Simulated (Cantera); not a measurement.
Feed: 1 mol C2H2, 0.01 mol O2, 38 mol N2, equilibrated at 2.90 mbar.

These are equilibrium values from Cantera (NASA tables, ideal gas, pure condensed phases), not measurements of a reactor. Candidate condensed phases: C, C6H6, C7H8, C8H18, H2O; 136 gas species. Equilibrium is a limit: real reactors are often held back by kinetics, nucleation or transport.

Q: At 2275 K, list the 4 most abundant gas species with their mole fractions, and the condensed phases.

A: N2 0.962, H 0.0185, H2 0.0137, HCN 0.00438. Condensed: C(graphite).
